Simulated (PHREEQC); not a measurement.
**Acid mine or pickling water**

Synthetic water in mg/L, 25 °C, pH 1.91, pe 8.9:

```tsv
constituent	mg/L
Na	71.5
K	5.03
Ca	117
Mg	25.9
Cl	126
S(6) as SO4	1560
Li	2.25
O(0) (dissolved oxygen)	0.043
Br	1.65
Ba	0.172
Mn(2)	1.4
Zn	10.5
```

Na is adjusted to close the charge balance.
Valence states are taken as typed.

Model: ion-association model, phreeqc.dat, run in PHREEQC.

```
Item                          Result
--------------------  --------------
ionic strength        0.0388 mol/kgw
specific conductance      6560 µS/cm
total alkalinity        -20.5 meq/kg
```

| species | molality | activity | log γ |
|---|---|---|---|
| H+ | 0.0142 | 0.0123 | -0.063 |
| SO4-2 | 0.00868 | 0.00430 | -0.305 |
| Na+ | 0.00670 | 0.00562 | -0.076 |
| HSO4- | 0.00615 | 0.00514 | -0.078 |
| Cl- | 0.00356 | 0.00296 | -0.081 |
| Ca+2 | 0.00206 | 0.00104 | -0.297 |
| CaSO4 | 0.000787 | 0.000794 | 0.004 |

This is a speciation only: nothing precipitates in the calculation. Examples of supersaturated solids here: Barite. Others may be too.
